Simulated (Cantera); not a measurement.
## Dilute partial oxidation

An isothermal, constant-pressure homogeneous reactor starts with 0.845 % C2H6, 2.04 % O2, 97.1 % N2, equivalence ratio 1.4, at 1048 K and 9.87 atm.

Cantera simulation using GRI-Mech 3.0 (53 species, 325 reactions); the numbers are that mechanism's predictions, not measurements. The temperature is held fixed by assumption; the heat of reaction is taken as removed at once.

| t (s) | x C2H6 | x O2 | x NO | x H2O | x HCN | x NO2 |
|---|---|---|---|---|---|---|
| 0.000200 | 0.00845 | 0.0204 | <1e-12 | 9.80e-10 | <1e-12 | <1e-12 |
| 0.000570 | 0.00845 | 0.0204 | <1e-12 | 5.68e-9 | <1e-12 | <1e-12 |
| 0.00162 | 0.00845 | 0.0204 | <1e-12 | 3.48e-8 | <1e-12 | <1e-12 |
| 0.00462 | 0.00845 | 0.0204 | <1e-12 | 3.53e-7 | <1e-12 | <1e-12 |
| 0.0132 | 0.00844 | 0.0204 | <1e-12 | 5.50e-6 | <1e-12 | <1e-12 |
| 0.0375 | 0.00833 | 0.0203 | <1e-12 | 9.95e-5 | <1e-12 | <1e-12 |
| 0.107 | 4.00e-5 | 0.00197 | 4.62e-11 | 0.0202 | 4.54e-11 | 2.38e-11 |
| 0.304 | 1.96e-5 | 0.000104 | 3.15e-11 | 0.0213 | 5.38e-11 | 2.34e-12 |
| 0.866 | 1.26e-5 | 1.44e-5 | 2.44e-11 | 0.0213 | 5.46e-11 | <1e-12 |
| 2.47 | 1.01e-5 | 2.92e-6 | 2.31e-11 | 0.0213 | 5.48e-11 | <1e-12 |
| 7.02 | 9.05e-6 | 5.19e-7 | 2.26e-11 | 0.0212 | 5.48e-11 | <1e-12 |
| 20.0 | 8.74e-6 | 2.12e-8 | 1.73e-11 | 0.0212 | 5.48e-11 | <1e-12 |
x: mole fraction; the columns are a selection and need not sum to one.

Equilibrium at this temperature and pressure: C2H6 <1e-12, O2 <1e-12, NO <1e-12, H2O 0.0137, HCN 1.89e-8, NO2 <1e-12 (gas phase only).
